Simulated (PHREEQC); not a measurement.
PHREEQC input (ion-association model, wateq4f.dat):

```
SOLUTION 1
  temp 40
  units mol/kgw
  pH 7 charge
  F 0.0016
  Ag 0.0016
  Cl 0.00055
  Na 0.00055
  N(5) 0.152
  Cu(2) 0.076
END
```

Output (species under 1e-08 mol/kgw left out):

```
Initial solution 1.

-----------------------------Solution composition------------------------------

	Elements           Molality       Moles

	Ag                1.600e-03   1.600e-03
	Cl                5.500e-04   5.500e-04
	Cu(2)             7.600e-02   7.600e-02
	F                 1.600e-03   1.600e-03
	N(5)              1.520e-01   1.520e-01
	Na                5.500e-04   5.500e-04

----------------------------Description of solution----------------------------

                                       pH  =   4.197      Charge balance
                                       pe  =   4.000
                        Activity of water  =   0.996
                 Ionic strength (mol/kgw)  =   2.287e-01
                       Mass of water (kg)  =   1.000e+00
                 Total alkalinity (eq/kg)  =  -6.055e-14
                       Temperature (°C)  =  40.00
                  Electrical balance (eq)  =   1.493e-10
 Percent error, 100*(Cat-|An|)/(Cat+|An|)  =   0.00
                               Iterations  =   7
                                  Total H  = 1.110128e+02
                                  Total O  = 5.596238e+01

----------------------------Distribution of species----------------------------

                                               Log       Log       Log    mole V
   Species          Molality    Activity  Molality  Activity     Gamma  cm³/mol

   H+              8.061e-05   6.353e-05    -4.094    -4.197    -0.103      0.00
   H2O             5.551e+01   9.961e-01     1.744    -0.002     0.000     18.16
Ag            1.600e-03
   Ag+             1.299e-03   9.553e-04    -2.886    -3.020    -0.134     (0)
   AgCl            2.459e-04   2.592e-04    -3.609    -3.586     0.023     (0)
   AgNO3           4.776e-05   5.034e-05    -4.321    -4.298     0.023     (0)
   AgCl2-          5.768e-06   4.241e-06    -5.239    -5.373    -0.134     (0)
   AgF             1.189e-06   1.253e-06    -5.925    -5.902     0.023     (0)
Cl            5.500e-04
   Cl-             2.603e-04   1.810e-04    -3.584    -3.742    -0.158     (0)
   AgCl            2.459e-04   2.592e-04    -3.609    -3.586     0.023     (0)
   CuCl+           3.218e-05   2.260e-05    -4.492    -4.646    -0.153     (0)
   AgCl2-          5.768e-06   4.241e-06    -5.239    -5.373    -0.134     (0)
Cu(2)         7.600e-02
   Cu+2            7.533e-02   2.305e-02    -1.123    -1.637    -0.514     (0)
   CuF+            4.683e-04   3.443e-04    -3.330    -3.463    -0.134     (0)
   Cu2(OH)2+2      8.079e-05   2.360e-05    -4.093    -4.627    -0.534     (0)
   CuCl+           3.218e-05   2.260e-05    -4.492    -4.646    -0.153     (0)
   CuOH+           5.147e-06   3.615e-06    -5.288    -5.442    -0.153     (0)
   Cu(OH)2         1.123e-07   1.184e-07    -6.950    -6.927     0.023     (0)
F             1.600e-03
   F-              1.044e-03   7.199e-04    -2.981    -3.143    -0.161     (0)
   CuF+            4.683e-04   3.443e-04    -3.330    -3.463    -0.134     (0)
   HF              8.593e-05   9.057e-05    -4.066    -4.043     0.023     (0)
   AgF             1.189e-06   1.253e-06    -5.925    -5.902     0.023     (0)
   HF2-            3.968e-07   2.737e-07    -6.401    -6.563    -0.161     (0)
   NaF             1.579e-07   1.664e-07    -6.802    -6.779     0.023     (0)
   H2F2            1.163e-08   1.226e-08    -7.934    -7.912     0.023     (0)
N(5)          1.520e-01
   NO3-            1.520e-01   1.027e-01    -0.818    -0.988    -0.170     (0)
   AgNO3           4.776e-05   5.034e-05    -4.321    -4.298     0.023     (0)
Na            5.500e-04
   Na+             5.498e-04   4.017e-04    -3.260    -3.396    -0.136     (0)
   NaF             1.579e-07   1.664e-07    -6.802    -6.779     0.023     (0)

------------------------------Saturation indices-------------------------------

  Phase               SI** log IAP   log K(313 K,   1 atm)

  Ag2O             -9.86      2.35   12.21  Ag2O
  AgF:4H2O         -6.87     -6.17    0.70  AgF:4H2O
  AgMetal           5.60     -7.02  -12.62  Ag
  Atacamite        -1.11      5.57    6.68  Cu2(OH)3Cl
  Cerargyrite       2.44     -6.76   -9.20  AgCl
  Cu(OH)2          -1.35      6.75    8.10  Cu(OH)2
  Cu2(OH)3NO3      -0.31      8.32    8.63  Cu2(OH)3NO3
  CuF2             -6.84     -7.92   -1.09  CuF2
  CuF2:2H2O        -3.25     -7.93   -4.68  CuF2:2H2O
  H2(g)           -16.39    -19.61   -3.21  H2
  H2O(g)           -1.14     -0.00    1.14  H2O
  Halite           -8.75     -7.14    1.61  NaCl
  Melanothallite  -12.42     -9.12    3.30  CuCl2
  O2(g)           -45.58    -48.56   -2.98  O2
  Tenorite         -0.33      6.76    7.08  CuO

**For a gas, SI = log10(fugacity). Fugacity = pressure * phi / 1 atm.
  For ideal gases, phi = 1.
```

Precipitation was switched off in this run. Saturation is exceeded, for instance for Cerargyrite; the values hold only as long as no solid forms. Away from 25 °C the constants follow the database's enthalpies or fits; those with neither stay at their 25 °C values. Rows of some solids may be left out of the saturation table. The pe isn't typed and stays at its default of 4, so the indices of metals, sulfur and redox gases mean little. Solids whose constants lack an enthalpy keep their 25 °C log K in the table.
